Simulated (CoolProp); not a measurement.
A simple Rankine cycle with R1234yf: condensing at 294.15 K, boiler at 2.1 MPa, turbine inlet 409 K, turbine efficiency 0.7, pump efficiency 0.6, no recuperator. Each further row changes one setting.

Computed with CoolProp (reference Helmholtz-energy equation of state, Lemmon 2022).

| case | thermal efficiency (%) | net work (kJ/kg) | heat in (kJ/kg) | turbine exit temperature (K) | volume ratio over the turbine |
|---|---|---|---|---|---|
| as stated | 7.7 | (withheld) | 253 | 376.6 | (withheld) |
| condensing temperature 286.15 K | 8.9 | 23.6 | 264 | (withheld) | 4.51 |
| boiler pressure 1.47 MPa | (withheld) | (withheld) | 260 | 387.3 | (withheld) |
| turbine efficiency 0.6 | 6.5 | 16.5 | 253 | (withheld) | (withheld) |

### Question
Fill in the missing entries.

### Answer

- as stated, net work (kJ/kg): 19.6
- as stated, volume ratio over the turbine: 3.56
- condensing temperature 286.15 K, turbine exit temperature (K): 371.5
- boiler pressure 1.47 MPa, thermal efficiency (%): 5.8
- boiler pressure 1.47 MPa, net work (kJ/kg): 15.0
- boiler pressure 1.47 MPa, volume ratio over the turbine: 2.43
- turbine efficiency 0.6, turbine exit temperature (K): 379.5
- turbine efficiency 0.6, volume ratio over the turbine: 3.60
